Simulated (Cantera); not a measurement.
A closed system holds: 1 mol TiN, 0.25 mol H2O, 2.7 mol N2, held at 1175 K and 10.0 mbar.

Method: chemical equilibrium by Gibbs-energy minimisation in Cantera with the NASA 1993 tables (ideal gas, pure condensed phases). Candidate condensed phases: H2O, Ti, TiN, TiO, TiO2, Ti2O3, Ti3O5, Ti4O7; 27 gas species. Mutual solubility and eutectic melting of coexisting phases are not modelled. TiN: taken at fixed stoichiometry. Condensed phases not in the tables: Magnéli phases beyond Ti4O7. Kinetics and transport are ignored.

Base state: N2 0.917, H2 0.0827, H2O 1.72e-5 (mole fractions); condensed: TiN(s) + Ti4O7(s).

Task: What changes in the equilibrium state with this change: temperature from 1175 K to 1548 K?

Result: 
```
species         before    after
-------------  -------  -------
N2               0.917    0.917
H2              0.0827   0.0826
H              3.53e-7  8.85e-5
H2O            1.72e-5  4.08e-5
TiN(s), mol      0.857    0.850
Ti4O7(s), mol   0.0357        0
Ti3O5(s), mol        0   0.0500
```
